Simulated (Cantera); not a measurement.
Source: NASA polynomial tables (part measured, part estimated), evaluated in Cantera. Values are per mole of reaction as written; species without (g) are pure solids or liquids, kept so even where they would boil at 1 bar. ZrN: taken at fixed stoichiometry.

Between 573 and 1373 K, where is each reaction favourable under standard conditions?
- 2 O(g) + ZrN = NO2(g) + Zr


- 2 O(g) + ZrN = NO2(g) + Zr: ΔG° is -50 kJ at 573 K and 31 kJ at 1373 K; it changes sign between 973 and 1073 K. ΔH° is -111 kJ and ΔS° -104 J/K at 1373 K.
